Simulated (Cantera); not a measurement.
Source: NASA polynomial tables (part measured, part estimated), evaluated in Cantera. Values are per mole of reaction as written; species without (g) are pure solids or liquids, kept so even where they would boil at 1 bar.

Between 300 and 1448 K, where is each reaction favourable under standard conditions?
- 3 BaF₂ + 2 NH₃(g) → 2 NF₃(g) + 6 H(g) + 3 Ba


- 3 BaF₂ + 2 NH₃(g) → 2 NF₃(g) + 6 H(g) + 3 Ba: ΔG° is 4545 kJ at 300 K and 3677 kJ at 1448 K; it stays positive (K < 1). ΔH° is 4774 kJ and ΔS° 758 J/K at 1448 K.
